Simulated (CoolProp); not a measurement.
The fluid at 298.15 K and 0.0757 MPa is throttled through a valve to 0.0339 MPa with no heat exchange. The same conditions are run with several fluids, on thermodynamics alone (safety and materials aside).

Computed with CoolProp (reference Helmholtz-energy equation of state of each fluid (R1234ze(Z): Akasaka 2019; R507A: Lemmon 2003; fluoroethane (R161): Wu 2012; hydrogen sulfide: Lemmon 2006; R1234ze(E): Thol 2016)). Blends and air are pseudo-pure fits.

```
fluid                temperature change (K)  final density (kg/m³)
-------------------  ----------------------  ---------------------
R1234ze(Z)                       (withheld)             (withheld)
R507A                                  -0.7             (withheld)
fluoroethane (R161)              (withheld)             (withheld)
hydrogen sulfide                       -0.7             (withheld)
R1234ze(E)                       (withheld)             (withheld)
```

Problem. Fill in the missing entries.

Solution. 
- R1234ze(Z), temperature change (K): -1.7
- R1234ze(Z), final density (kg/m³): 1.59
- R507A, final density (kg/m³): 1.36
- fluoroethane (R161), temperature change (K): -0.9
- fluoroethane (R161), final density (kg/m³): 0.663
- hydrogen sulfide, final density (kg/m³): 0.468
- R1234ze(E), temperature change (K): -0.8
- R1234ze(E), final density (kg/m³): 1.58
